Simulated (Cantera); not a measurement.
**Reactions in the system H-N-O-V**

Cantera with NASA thermochemical tables; ideal gases at 1 bar, condensed phases pure. Values are per mole of reaction as written; species without (g) are pure solids or liquids, kept so even where they would boil at 1 bar. VO: taken at fixed stoichiometry.

V2O4 + 2 H(g) → 2 OH(g) + 2 VO

```tsv
T (K)	ΔH° (kJ)	ΔS° (J/K)	ΔG° (kJ)	log10 K
300	206.3	112.6	172.5	-30.04
1000	182.5	61.9	120.6	-6.30
1050	181.6	61.0	117.6	-5.85
1100	180.6	60.1	114.5	-5.44
1150	179.8	59.3	111.6	-5.07
1200	178.9	58.6	108.6	-4.73
1250	178.1	58.0	105.7	-4.42
1300	177.4	57.4	102.8	-4.13
```

2 N(g) + V2O3 → N2O(g) + 2 VO

| T (K) | ΔH° (kJ) | ΔS° (J/K) | ΔG° (kJ) | log10 K |
|---|---|---|---|---|
| 300 | -508.6 | -106.7 | -476.5 | 82.97 |
| 1000 | -516.6 | -122.4 | -394.2 | 20.59 |
| 1050 | -516.7 | -122.5 | -388.1 | 19.31 |
| 1100 | -516.8 | -122.6 | -382.0 | 18.14 |
| 1150 | -516.9 | -122.7 | -375.8 | 17.07 |
| 1200 | -517.0 | -122.8 | -369.7 | 16.09 |
| 1250 | -517.0 | -122.8 | -363.5 | 15.19 |
| 1300 | -517.1 | -122.8 | -357.4 | 14.36 |
